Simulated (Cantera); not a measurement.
**Equilibrium for silicates and aluminates: Al2O3 + MgCl2 + O2**

A closed system holds: 1 mol Al2O3, 0.14 mol MgCl2, 9.9 mol O2, held at 41.0 Pa.

Method: chemical equilibrium by Gibbs-energy minimisation in Cantera with the NASA 1993 tables (ideal gas, pure condensed phases). Candidate condensed phases: Al, AlCl3, Al2O3, Mg, MgAl2O4, MgCl2, MgO; 22 gas species. Mutual solubility and eutectic melting of coexisting phases are not modelled. Condensed phases not in the tables: alloys, solid solutions and most ternary compounds. Rates play no part.

| T (°C) | x O2 | x O | x Cl | x Mg | x MgO | x AlOCl | x MgCl2 | n Al2O3(s) | n MgAl2O4(s) |
|---|---|---|---|---|---|---|---|---|---|
| 1425 | 0.970 | 0.00213 | 0.0276 | 1.22e-8 | 2.53e-9 | 1.35e-7 | 2.76e-5 | 0.860 | 0.140 |
| 1475 | 0.969 | 0.00356 | 0.0276 | 5.55e-8 | 9.86e-9 | 2.73e-7 | 2.54e-5 | 0.860 | 0.140 |
| 1525 | 0.967 | 0.00580 | 0.0276 | 2.31e-7 | 3.56e-8 | 5.30e-7 | 2.34e-5 | 0.860 | 0.140 |
| 1575 | 0.963 | 0.00918 | 0.0275 | 8.89e-7 | 1.19e-7 | 9.90e-7 | 2.16e-5 | 0.860 | 0.140 |
| 1625 | 0.958 | 0.0142 | 0.0274 | 3.18e-6 | 3.75e-7 | 1.79e-6 | 1.99e-5 | 0.860 | 0.140 |
| 1675 | 0.951 | 0.0214 | 0.0273 | 1.06e-5 | 1.11e-6 | 3.12e-6 | 1.83e-5 | 0.860 | 0.140 |
| 1725 | 0.941 | 0.0316 | 0.0272 | 3.34e-5 | 3.10e-6 | 5.29e-6 | 1.68e-5 | 0.861 | 0.139 |
| 1775 | 0.927 | 0.0456 | 0.0270 | 9.91e-5 | 8.21e-6 | 8.72e-6 | 1.55e-5 | 0.861 | 0.139 |
| 1825 | 0.908 | 0.0645 | 0.0267 | 0.000279 | 2.07e-5 | 1.40e-5 | 1.42e-5 | 0.863 | 0.137 |
| 1875 | 0.883 | 0.0895 | 0.0264 | 0.000752 | 4.99e-5 | 2.19e-5 | 1.30e-5 | 0.869 | 0.131 |
| 1925 | 0.850 | 0.122 | 0.0258 | 0.00194 | 0.000115 | 3.34e-5 | 1.18e-5 | 0.882 | 0.118 |
x: gas mole fraction; n: condensed amount in mol.

From 1425 °C to 1925 °C the condensed part is Al2O3(s) + MgAl2O4(s). The main Al-bearing gas is AlOCl throughout.
